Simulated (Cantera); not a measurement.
An isothermal, constant-pressure homogeneous reactor starts with C₂H₆ : O₂ : N₂ = 0.0057 : 0.021 : 1 (molar parts), at 1298 K and 5.00 bar.

Computed with Cantera and GRI-Mech 3.0 (53 species, 325 reactions). The temperature is held fixed by assumption; the heat of reaction is taken as removed at once.

One state of this run: x C₂H₆ = <1e-12; x O₂ = 0.00314; x H₂O = 0.0163; x HCN = 1.61e-8; x CH₄ = 6.90e-9; x NO₂ = 1.09e-9. x: mole fraction; the columns are a selection and need not sum to one.

Which value of t (s) does it belong to?
(A) 30.0
(B) 0.110
(C) 7.38
(D) 0.00164

D, 0.00164
